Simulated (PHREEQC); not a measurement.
PHREEQC input (ion-association model, phreeqc.dat):

```
SOLUTION 1
  temp 25
  units mol/kgw
  pH 7 charge
  F 0.01464
  N(-3) 0.00502
  Si 0.0023
  B 0.0011
END
```

Output (species under 1e-10 mol/kgw left out):

```
Initial solution 1.

-----------------------------Solution composition------------------------------

	Elements           Molality       Moles

	B                 1.100e-03   1.100e-03
	F                 1.464e-02   1.464e-02
	N(-3)             5.020e-03   5.020e-03
	Si                2.300e-03   2.300e-03

----------------------------Description of solution----------------------------

                                       pH  =   3.273      Charge balance
                                       pe  =   4.000
    Specific Conductance (µS/cm,  25°C)  = 632
                        Density (g/cm³)  =   0.99733
                               Volume (L)  =   1.00321
                        Activity of water  =   1.000
                 Ionic strength (mol/kgw)  =   7.356e-03
                       Mass of water (kg)  =   1.000e+00
                 Total alkalinity (eq/kg)  =  -9.620e-03
                       Temperature (°C)  =  25.00
                  Electrical balance (eq)  =   1.081e-13
 Percent error, 100*(Cat-|An|)/(Cat+|An|)  =   0.00
                               Iterations  =   8
                                  Total H  = 1.110392e+02
                                  Total O  = 5.551098e+01

----------------------------Distribution of species----------------------------

                                               Log       Log       Log    mole V
   Species          Molality    Activity  Molality  Activity     Gamma  cm³/mol

   H+              5.776e-04   5.330e-04    -3.238    -3.273    -0.035      0.00
   H2O             5.551e+01   9.998e-01     1.744    -0.000     0.000     18.07
B             1.100e-03
   H3BO3           8.135e-04   8.149e-04    -3.090    -3.089     0.001     39.23
   BF4-            1.810e-04   1.654e-04    -3.742    -3.782    -0.039     (0)
   BF2(OH)2-       5.377e-05   4.913e-05    -4.269    -4.309    -0.039     (0)
   BF3OH-          5.118e-05   4.677e-05    -4.291    -4.330    -0.039     (0)
   BF(OH)3-        5.781e-07   5.282e-07    -6.238    -6.277    -0.039     (0)
   H2BO3-          9.628e-10   8.797e-10    -9.016    -9.056    -0.039     (0)
F             1.464e-02
   F-              1.785e-03   1.628e-03    -2.748    -2.788    -0.040     -1.26
   SiF6-2          1.759e-03   1.235e-03    -2.755    -2.908    -0.153     42.78
   HF              1.299e-03   1.302e-03    -2.886    -2.886     0.001     12.50
   BF4-            1.810e-04   1.654e-04    -3.742    -3.782    -0.039     (0)
   BF2(OH)2-       5.377e-05   4.913e-05    -4.269    -4.309    -0.039     (0)
   BF3OH-          5.118e-05   4.677e-05    -4.291    -4.330    -0.039     (0)
   HF2-            8.900e-06   8.132e-06    -5.051    -5.090    -0.039     22.11
   BF(OH)3-        5.781e-07   5.282e-07    -6.238    -6.277    -0.039     (0)
N(-3)         5.020e-03
   NH4+            5.020e-03   4.569e-03    -2.299    -2.340    -0.041     18.01
   NH3             4.877e-09   4.885e-09    -8.312    -8.311     0.001     24.42
Si            2.300e-03
   SiF6-2          1.759e-03   1.235e-03    -2.755    -2.908    -0.153     42.78
   H4SiO4          5.412e-04   5.422e-04    -3.267    -3.266     0.001     52.08
   H3SiO4-         1.642e-10   1.500e-10    -9.785    -9.824    -0.039     28.02

------------------------------Saturation indices-------------------------------

  Phase               SI** log IAP   log K(298 K,   1 atm)

  Chalcedony        0.29     -3.27   -3.55  SiO2
  H2(g)           -14.60    -17.70   -3.10  H2
  H2O(g)           -1.50     -0.00    1.50  H2O
  NH3(g)          -10.11     -8.31    1.80  NH3
  O2(g)           -54.09    -56.99   -2.89  O2
  Quartz            0.71     -3.27   -3.98  SiO2
  SiO2(a)          -0.55     -3.27   -2.71  SiO2

**For a gas, SI = log10(fugacity). Fugacity = pressure * phi / 1 atm.
  For ideal gases, phi = 1.
```

Precipitation was switched off in this run. The solution is supersaturated, for example in Quartz (slow to form), Chalcedony (slow to form), so a real one may precipitate; this is no full list. SiF6-2 is the database's only silicon fluoride. Real BF4- forms and hydrolyses slowly; the run takes it at equilibrium. Rows of some solids may be left out of the saturation table. The pe isn't typed and stays at its default of 4, so the indices of metals, sulfur and redox gases mean little. The printed conductance leaves out ions that have no diffusion coefficient in the database.
